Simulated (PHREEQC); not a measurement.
PHREEQC input (ion-association model, wateq4f.dat):

```
SOLUTION 1
  temp 20
  units mmol/kgw
  pH 7 charge
  K 1.5
  S(6) 0.37
  Na 0.74
  Si 0.00053
END
```

Output (species under 1e-12 mol/kgw left out):

```
Initial solution 1.

-----------------------------Solution composition------------------------------

	Elements           Molality       Moles

	K                 1.500e-03   1.500e-03
	Na                7.400e-04   7.400e-04
	S(6)              3.700e-04   3.700e-04
	Si                5.300e-07   5.300e-07

----------------------------Description of solution----------------------------

                                       pH  =  11.320      Charge balance
                                       pe  =   4.000
                        Activity of water  =   1.000
                 Ionic strength (mol/kgw)  =   2.602e-03
                       Mass of water (kg)  =   1.000e+00
                 Total alkalinity (eq/kg)  =   1.500e-03
                       Temperature (°C)  =  20.00
                  Electrical balance (eq)  =   2.711e-18
 Percent error, 100*(Cat-|An|)/(Cat+|An|)  =   0.00
                               Iterations  =  10
                                  Total H  = 1.110139e+02
                                  Total O  = 5.550920e+01

----------------------------Distribution of species----------------------------

                                               Log       Log       Log    mole V
   Species          Molality    Activity  Molality  Activity     Gamma  cm³/mol

   OH-             1.499e-03   1.418e-03    -2.824    -2.848    -0.024     (0)
   H+              5.042e-12   4.789e-12   -11.297   -11.320    -0.022      0.00
   H2O             5.551e+01   9.999e-01     1.744    -0.000     0.000     18.05
K             1.500e-03
   K+              1.497e-03   1.416e-03    -2.825    -2.849    -0.024     (0)
   KSO4-           2.825e-06   2.676e-06    -5.549    -5.573    -0.024     (0)
Na            7.400e-04
   Na+             7.389e-04   6.992e-04    -3.131    -3.155    -0.024     (0)
   NaSO4-          1.053e-06   9.975e-07    -5.977    -6.001    -0.024     (0)
S(6)          3.700e-04
   SO4-2           3.661e-04   2.940e-04    -3.436    -3.532    -0.095     (0)
   KSO4-           2.825e-06   2.676e-06    -5.549    -5.573    -0.024     (0)
   NaSO4-          1.053e-06   9.975e-07    -5.977    -6.001    -0.024     (0)
Si            5.300e-07
   H3SiO4-         5.054e-07   4.780e-07    -6.296    -6.321    -0.024     (0)
   H4SiO4          1.857e-08   1.858e-08    -7.731    -7.731     0.000     (0)
   H2SiO4-2        6.038e-09   4.855e-09    -8.219    -8.314    -0.095     (0)

------------------------------Saturation indices-------------------------------

  Phase               SI** log IAP   log K(293 K,   1 atm)

  Chalcedony       -4.12     -7.73   -3.61  SiO2
  Cristobalite     -4.08     -7.73   -3.66  SiO2
  H2(g)           -30.64    -33.77   -3.13  H2
  H2O(g)           -1.64     -0.00    1.64  H2O
  Mirabilite       -8.49     -9.84   -1.35  Na2SO4:10H2O
  O2(g)           -23.63    -26.49   -2.85  O2
  Quartz           -3.68     -7.73   -4.06  SiO2
  Silicagel        -4.66     -7.73   -3.07  SiO2
  SiO2(a)          -4.98     -7.73   -2.75  SiO2
  Thenardite       -9.67     -9.84   -0.17  Na2SO4

**For a gas, SI = log10(fugacity). Fugacity = pressure * phi / 1 atm.
  For ideal gases, phi = 1.
```

Precipitation was switched off in this run. Rows of some solids may be left out of the saturation table. The pe isn't typed and stays at its default of 4, so the indices of metals, sulfur and redox gases mean little.
